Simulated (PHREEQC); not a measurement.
Hard or scaling water: speciation

Consider water at 40 °C with 0.02 mol/kgw MgCl2 and 0.00036 mol/kgw NaHCO3. Closed to the air; pH follows from the charge balance.

Model: ion-association model, wateq4f.dat, run in PHREEQC.

Problem. Give the saturation index SI = log(IAP/K) of Magnesite (MgCO3), Brucite (Mg(OH)2), before anything precipitates. Which could form?

Solution. Magnesite -0.07; Brucite -2.82. All of them are undersaturated. (pH 7.56.)

At this temperature some constants are extrapolated from 25 °C, and those without enthalpy data are left unchanged.
